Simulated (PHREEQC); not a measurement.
PHREEQC input (ion-association model, phreeqc.dat):

```
SOLUTION 1
  temp 25
  units mmol/kgw
  pH 7 charge
  C(4) 12
  S(6) 1.3
END
USE solution 1
INCREMENTAL_REACTIONS true
KINETICS 1
  Pyrite
    -m0 0.055
    -parms 1.8 0.67 0.5 -0.11
  -steps 1.25e+06 1.25e+06 1.25e+06 1.25e+06 1.25e+06 1.25e+06 1.25e+06 1.25e+06 1.25e+06 1.25e+06 1.25e+06 1.25e+06 1.25e+06 1.25e+06 1.25e+06 1.25e+06
  -cvode true
EQUILIBRIUM_PHASES 1
  Goethite 0 0
  O2(g) -0.68 10
SELECTED_OUTPUT 1
  -reset false
  -pH true
  -pe true
  -ionic_strength true
  -water true
  -kinetic_reactants Pyrite
  -totals C Fe S C(-4) C(4) Fe(2) Fe(3) S(-2) S(6)
  -molalities H+ Fe+2 CO3-2 SO4-2 OH- O2 HCO3- CO2 (CO2)2 HSO4-
    S-2 HS- H2S FeOH+ Fe(OH)3- FeCO3 FeHCO3+ FeSO4 FeHSO4+ Fe(HS)2
    Fe(HS)3- Fe+3 FeOH+2 Fe(OH)2+ Fe(OH)3 Fe(OH)4- Fe(OH)2 Fe2(OH)2+4 Fe3(OH)4+5 FeSO4+
    FeHSO4+2 Fe(SO4)2-
  -equilibrium_phases Goethite
  -saturation_indices Pyrite
PRINT
  -reset false
END
```

Selected output (columns that matter, 14 of 16 rows; time (s) added in front):

```
time (s)	pH	mu	C	Fe	S	m_H+	m_SO4-2	m_OH-	m_CO2	m_HSO4-	Goethite	si_Pyrite	k_Pyrite	dk_Pyrite
1.25e+06	2.3202	0.0073846	0.012	2.5754e-07	0.002985	0.0051849	0.0021993	2.3184e-12	0.011994	0.0007855	0.00084217	-226.51	0.054158	-0.00084243
2.5e+06	2.1592	0.010656	0.012001	9.977e-07	0.0045575	0.0076052	0.0030489	1.6269e-12	0.011995	0.0015077	0.0016276	-225.63	0.053371	-0.00078615
3.75e+06	2.0522	0.013581	0.012001	2.4677e-06	0.0060621	0.0098174	0.0037596	1.2873e-12	0.011995	0.0023002	0.0023783	-225.06	0.052619	-0.00075217
5e+06	1.9723	0.016269	0.012002	4.8563e-06	0.0075166	0.011885	0.0043775	1.0814e-12	0.011996	0.0031345	0.0031029	-224.64	0.051892	-0.00072705
7.5e+06	1.8557	0.021153	0.012002	1.3008e-05	0.01031	0.01571	0.0054257	8.399e-13	0.011997	0.0048719	0.0044911	-224.04	0.050496	-0.00068951
8.75e+06	1.8106	0.023411	0.012003	1.903e-05	0.01166	0.017503	0.0058817	7.6196e-13	0.011997	0.0057592	0.0051594	-223.81	0.049822	-0.00067439
1e+07	1.7714	0.025571	0.012003	2.6494e-05	0.012982	0.019231	0.0063033	7.0013e-13	0.011997	0.0066524	0.0058128	-223.61	0.049161	-0.00066083
1.125e+07	1.7367	0.027647	0.012003	3.5491e-05	0.01428	0.020903	0.0066958	6.4974e-13	0.011998	0.0075485	0.0064523	-223.43	0.048512	-0.00064845
1.25e+07	1.7056	0.02965	0.012004	4.6102e-05	0.015554	0.022523	0.0070635	6.0778e-13	0.011998	0.0084449	0.0070787	-223.28	0.047875	-0.00063701
1.375e+07	1.6775	0.031587	0.012004	5.8397e-05	0.016808	0.024098	0.0074096	5.7223e-13	0.011999	0.0093398	0.0076927	-223.14	0.047249	-0.00062635
1.625e+07	1.6283	0.03529	0.012005	8.8266e-05	0.019256	0.027121	0.0080472	5.1511e-13	0.011999	0.01112	0.0088861	-222.89	0.046026	-0.00060685
1.75e+07	1.6066	0.037066	0.012005	0.00010593	0.020453	0.028577	0.0083427	4.9176e-13	0.012	0.012003	0.0094662	-222.79	0.045428	-0.00059784
1.875e+07	1.5864	0.038796	0.012005	0.00012548	0.021633	0.029997	0.0086246	4.7107e-13	0.012	0.012881	0.010036	-222.69	0.044839	-0.00058924
2e+07	1.5676	0.040484	0.012006	0.00014692	0.022796	0.031385	0.0088943	4.526e-13	0.012	0.013752	0.010596	-222.6	0.044258	-0.00058099
```

Species that the database lacks are ignored.
